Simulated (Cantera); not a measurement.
Cantera with NASA thermochemical tables; ideal gases at 1 bar, condensed phases pure. Values are per mole of reaction as written; species without (g) are pure solids or liquids, kept so even where they would boil at 1 bar. TiO: taken at fixed stoichiometry.

3 Ti3O5 = 2 Ti4O7 + TiO, with ΔH° = 25.8 kJ and ΔS° = 44.2 J/K at 300 K.

Problem. How far is the shortcut ΔG° ≈ ΔH°(300 K) − T·ΔS°(300 K) from the full temperature-dependent value at 1248, 1348, 1448, 1548, 1648, 1748, 1848, 1948 K?

Solution. 
| T (K) | shortcut (kJ) | full (kJ) | difference (kJ) | difference in log10 K |
|---|---|---|---|---|
| 1248 | -29.4 | 37.5 | -66.9 | 2.80 |
| 1348 | -33.8 | 40.3 | -74.1 | 2.87 |
| 1448 | -38.2 | 43.0 | -81.2 | 2.93 |
| 1548 | -42.7 | 45.8 | -88.5 | 2.99 |
| 1648 | -47.1 | 48.8 | -95.9 | 3.04 |
| 1748 | -51.5 | 52.0 | -103.5 | 3.09 |
| 1848 | -55.9 | 55.4 | -111.3 | 3.15 |
| 1948 | -60.3 | 59.0 | -119.4 | 3.20 |
The shortcut ignores the heat-capacity change of the reaction.
